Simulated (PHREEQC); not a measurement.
## Brackish or sea water

A made-up water analysis in mg/kgw, 20 °C, pH 7.65, pe 2.1:

| constituent | mg/kgw |
|---|---|
| Na | 8890 |
| K | 169 |
| Ca | 1680 |
| Mg | 34.6 |
| Cl | 16100 |
| S(6) as SO4 | 4560 |
| Alkalinity as HCO3 | 7.42 |
| Sr | 734 |
| Ba | 2.75 |

Cl is adjusted to close the charge balance.
Valence states are taken as typed.

Computed with PHREEQC (ion-association model, phreeqc.dat).

This is a speciation only: nothing precipitates in the calculation.

Problem. Estimate the ionic strength, density.

Solution. ionic strength 0.535 mol/kgw; density 1.021 g/cm³.

Problem. In which forms is Na present?

Solution. Na+ 97 %, NaSO4- 2.7 % of the Na.

Examples of supersaturated solids here: Barite, Celestite. Others may be too.
